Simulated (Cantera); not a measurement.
**Reactions in the system Cs-H-N-O**

Cantera with NASA thermochemical tables; ideal gases at 1 bar, condensed phases pure. Values are per mole of reaction as written; species without (g) are pure solids or liquids, kept so even where they would boil at 1 bar.

2 CsOH + 2 N2O(g) ⇌ 2 Cs + H2(g) + 4 NO(g)

```tsv
T (K)	ΔH° (kJ)	ΔS° (J/K)	ΔG° (kJ)	log10 K	condensed phases
350	1039.2	519.7	857.3	-127.95	CsOH(s), Cs(l)
450	1034.5	508.1	805.9	-93.54	CsOH(s), Cs(l)
550	1018.1	474.9	756.9	-71.88	CsOH(s), Cs(l)
650	1004.2	451.5	710.7	-57.12	CsOH(l), Cs(l)
750	999.4	444.6	666.0	-46.38	CsOH(l), Cs(l)
850	994.5	438.4	621.8	-38.21	CsOH(l), Cs(l)
950	989.6	433.0	578.2	-31.79	CsOH(l), Cs(l)
1050	984.8	428.2	535.2	-26.62	CsOH(l), Cs(l)
1150	980.3	424.1	492.6	-22.37	CsOH(l), Cs(l)
1250	976.2	420.7	450.3	-18.82	CsOH(l), Cs(l)
```
